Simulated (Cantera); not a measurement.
Input (Python, Cantera) and output of one run.

```python
import numpy as np
import cantera as ct

gas_names = """
    CL2
""".split()
cond_names = """
    TiCL2(s) TiCL4(L)
""".split()


def load(file, names, dense=False):
    # The tables refer to 1 bar. Condensed volumes are neglected.
    table = {s.name: s for s in ct.Species.list_from_file(file)}
    out = []
    for n in names:
        d = dict(table[n].input_data)
        d["thermo"] = dict(d["thermo"], **{"reference-pressure": 1e5})
        if dense:
            d["equation-of-state"] = {"model": "constant-volume", "density": "1e6 g/cm^3"}
        out.append(ct.Species.from_dict(d))
    return out


species = {s.name: s for s in load("nasa_gas.yaml", gas_names) + load("nasa_condensed.yaml", cond_names)}
# Each term lists the table entries of one substance; the one whose range holds T is used.
reactions = {
    'Cl2(g) + TiCl2 = TiCl4':
        [(-1, ['CL2']), (-1, ['TiCL2(s)']), (1, ['TiCL4(L)'])],
}


def pick(names, T):
    return next(species[n] for n in names if species[n].thermo.min_temp <= T <= species[n].thermo.max_temp)


results = []
for label, terms in reactions.items():
    print(label)
    print("     T/K   dH/kJ  dS/(J/K)   dG/kJ   log10 K")
    for T in [400, 410, 420, 430, 440, 450, 460, 470, 480, 490]:
        used = [(nu, pick(names, T)) for nu, names in terms]
        dH = sum(nu * s.thermo.h(T) for nu, s in used) / 1e6
        dS = sum(nu * s.thermo.s(T) for nu, s in used) / 1e3
        dG = dH - T * dS / 1e3
        logK = -dG * 1e6 / (ct.gas_constant * T * np.log(10))
        results.append((label, T, dH, dS, dG, logK, [s.name for _, s in used]))
        print(f"{T:8g} {dH:8.1f} {dS:8.1f} {dG:8.1f} {logK:8.2f}")
```

Result:

```
Cl2(g) + TiCl2 = TiCl4
     T/K   dH/kJ  dS/(J/K)   dG/kJ   log10 K
     400   -284.7    -46.4   -266.1    34.75
     410   -284.3    -45.5   -265.7    33.85
     420   -284.0    -44.6   -265.2    32.98
     430   -283.6    -43.8   -264.8    32.16
     440   -283.2    -42.9   -264.3    31.38
     450   -282.9    -42.1   -263.9    30.63
     460   -282.5    -41.3   -263.5    29.92
     470   -282.2    -40.6   -263.1    29.24
     480   -281.8    -39.8   -262.7    28.59
     490   -281.5    -39.1   -262.3    27.96
```

Standard-state values (1 bar) from the NASA 1993 polynomials, evaluated with Cantera. Condensed species are held in their standard states even where they would react or evaporate.
